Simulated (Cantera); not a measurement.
Reactions in the system Al-N-O

Standard-state values (1 bar) from the NASA 1993 polynomials, evaluated with Cantera. Values are per mole of reaction as written; species without (g) are pure solids or liquids, kept so even where they would boil at 1 bar.

4 N(g) + 2 Al2O(g) ⇌ O2(g) + 4 AlN

| T (K) | ΔH° (kJ) | ΔS° (J/K) | ΔG° (kJ) | log10 K |
|---|---|---|---|---|
| 923 | -2870.6 | -835.2 | -2099.7 | 118.82 |
| 973 | -2869.4 | -834.0 | -2058.0 | 110.48 |
| 1023 | -2868.2 | -832.7 | -2016.3 | 102.95 |
| 1073 | -2866.9 | -831.5 | -1974.7 | 96.13 |
| 1123 | -2865.6 | -830.3 | -1933.1 | 89.92 |
| 1173 | -2864.2 | -829.1 | -1891.7 | 84.24 |
| 1223 | -2862.8 | -827.9 | -1850.2 | 79.02 |
| 1273 | -2861.3 | -826.8 | -1808.9 | 74.22 |
| 1323 | -2859.8 | -825.6 | -1767.5 | 69.79 |
| 1373 | -2858.3 | -824.5 | -1726.3 | 65.67 |

Al2O3 + N2(g) ⇌ O3(g) + 2 AlN

| T (K) | ΔH° (kJ) | ΔS° (J/K) | ΔG° (kJ) | log10 K |
|---|---|---|---|---|
| 923 | 1177.9 | 29.6 | 1150.6 | -65.11 |
| 973 | 1177.7 | 29.4 | 1149.1 | -61.69 |
| 1023 | 1177.5 | 29.1 | 1147.7 | -58.60 |
| 1073 | 1177.2 | 28.9 | 1146.2 | -55.80 |
| 1123 | 1176.9 | 28.6 | 1144.8 | -53.25 |
| 1173 | 1176.6 | 28.3 | 1143.4 | -50.91 |
| 1223 | 1176.3 | 28.1 | 1142.0 | -48.77 |
| 1273 | 1175.9 | 27.8 | 1140.6 | -46.80 |
| 1323 | 1175.5 | 27.5 | 1139.2 | -44.98 |
| 1373 | 1175.2 | 27.2 | 1137.8 | -43.29 |
